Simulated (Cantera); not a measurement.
Cantera with NASA thermochemical tables; ideal gases at 1 bar, condensed phases pure. Values are per mole of reaction as written; species without (g) are pure solids or liquids, kept so even where they would boil at 1 bar.

Between 300 and 798 K, where is each reaction favourable under standard conditions?
- 2 NH₃(g) + 7 HgO = N₂O(g) + 6 OH(g) + 7 Hg


- 2 NH₃(g) + 7 HgO = N₂O(g) + 6 OH(g) + 7 Hg: ΔG° is 752 kJ at 300 K and 268 kJ at 798 K; it stays positive (K < 1). ΔH° is 1027 kJ and ΔS° 950 J/K at 798 K.
